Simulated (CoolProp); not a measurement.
The fluid at 347.32 K and 0.0252 MPa is compressed adiabatically to 0.17 MPa with isentropic efficiency 0.85. The same conditions are run with several fluids, on thermodynamics alone (safety and materials aside).

Model: reference Helmholtz-energy equation of state of each fluid (dimethyl carbonate: Zhou 2011; n-heptane: Span 2003; CF3OCH3 (HFE-143m): Akasaka 2012; isopentane: Lemmon 2006), in CoolProp.

```json
[
 {"fluid": "dimethyl carbonate", "work (kJ/kg)": "75.6", "final temperature (K)": "404.5", "final phase": "gas", "final density (kg/m³)": "4.71"},
 {"fluid": "n-heptane", "work (kJ/kg)": "64.5", "final temperature (K)": "390.2", "final phase": "two-phase, vapour fraction 0.959", "final density (kg/m³)": "5.92"},
 {"fluid": "CF3OCH3 (HFE-143m)", "work (kJ/kg)": "69.6", "final temperature (K)": "414.3", "final phase": "gas", "final density (kg/m³)": "5.00"},
 {"fluid": "isopentane", "work (kJ/kg)": "93.8", "final temperature (K)": "396.2", "final phase": "gas", "final density (kg/m³)": "3.83"}
]
```
